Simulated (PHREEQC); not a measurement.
PHREEQC input (Pitzer model, pitzer.dat):

```
SOLUTION 1
  temp 25
  units mol/kgw
  pH 7 charge
  Cl 1.54
  K 1.1
  S(6) 0.037
  Mg 0.257
END
```

Output (species under 1e-10 mol/kgw left out):

```
Initial solution 1.

-----------------------------Solution composition------------------------------

	Elements           Molality       Moles

	Cl                1.540e+00   1.540e+00
	K                 1.100e+00   1.100e+00
	Mg                2.570e-01   2.570e-01
	S(6)              3.700e-02   3.700e-02

----------------------------Description of solution----------------------------

                                       pH  =   6.496      Charge balance
                                       pe  =   4.000
    Specific Conductance (µS/cm,  25°C)  = 116325
                        Density (g/cm³)  =   1.06514
                               Volume (L)  =   1.03968
                        Activity of water  =   0.953
                 Ionic strength (mol/kgw)  =   1.908e+00
                       Mass of water (kg)  =   1.000e+00
                 Total alkalinity (eq/kg)  =   8.172e-15
                       Temperature (°C)  =  25.00
                  Electrical balance (eq)  =  -5.366e-11
 Percent error, 100*(Cat-|An|)/(Cat+|An|)  =  -0.00
                               Iterations  =  10
                         Gamma iterations  =   4
                      Osmotic coefficient  =   0.91885
                         Density of water  =   0.99704
                                  Total H  = 1.110124e+02
                                  Total O  = 5.565422e+01

----------------------------Distribution of species----------------------------

                                                    MacInnes  MacInnes
                                MacInnes       Log       Log       Log    mole V
   Species          Molality    Activity  Molality  Activity     Gamma  cm³/mol

   H+              3.181e-07   3.191e-07    -6.497    -6.496     0.001      0.00
   OH-             6.958e-08   3.021e-08    -7.158    -7.520    -0.362     -0.76
   H2O             5.551e+01   9.526e-01     1.744    -0.021     0.000     18.07
Cl            1.540e+00
   Cl-             1.540e+00   8.856e-01     0.188    -0.053    -0.240     19.27
K             1.100e+00
   K+              1.100e+00   6.712e-01     0.041    -0.173    -0.215     10.29
Mg            2.570e-01
   Mg+2            2.570e-01   6.639e-02    -0.590    -1.178    -0.588    -19.66
   MgOH+           3.250e-07   3.076e-07    -6.488    -6.512    -0.024     (0)
S(6)          3.700e-02
   SO4-2           3.700e-02   1.346e-03    -1.432    -2.871    -1.439     21.13
   HSO4-           7.643e-08   4.091e-08    -7.117    -7.388    -0.271     41.39

------------------------------Saturation indices-------------------------------

  Phase               SI** log IAP   log K(298 K,   1 atm)

  Arcanite         -1.34     -3.22   -1.88  K2SO4
  Bischofite       -6.00     -1.41    4.59  MgCl2:6H2O
  Brucite          -5.34    -16.22  -10.88  Mg(OH)2
  Carnallite       -6.06     -1.64    4.42  KMgCl3:6H2O
  Epsomite         -2.35     -4.20   -1.85  MgSO4:7H2O
  H2O(g)           -1.52     -0.02    1.50  H2O
  Hexahydrite      -2.61     -4.18   -1.57  MgSO4:6H2O
  Kainite          -4.15     -4.34   -0.19  KMgClSO4:3H2O
  Kieserite        -3.80     -4.07   -0.27  MgSO4:H2O
  Leonhardite      -3.25     -4.13   -0.89  MgSO4:4H2O
  Leonite          -3.37     -7.35   -3.98  K2Mg(SO4)2:4H2O
  MgCl2_2H2O      -15.88     -1.33   14.56  MgCl2:2H2O
  MgCl2_4H2O       -8.35     -1.37    6.98  MgCl2:4H2O
  Misenite        -49.65    -60.46  -10.81  K8H6(SO4)7
  Pentahydrite     -2.87     -4.15   -1.28  MgSO4:5H2O
  Schoenite        -3.06     -7.39   -4.33  K2Mg(SO4)2:6H2O
  Sylvite          -1.13     -0.23    0.90  KCl

**For a gas, SI = log10(fugacity). Fugacity = pressure * phi / 1 atm.
  For ideal gases, phi = 1.
```

This is a speciation only: nothing precipitates in the calculation. Rows of some solids may be left out of the saturation table. The pe isn't typed and stays at its default of 4, so the indices of metals, sulfur and redox gases mean little.
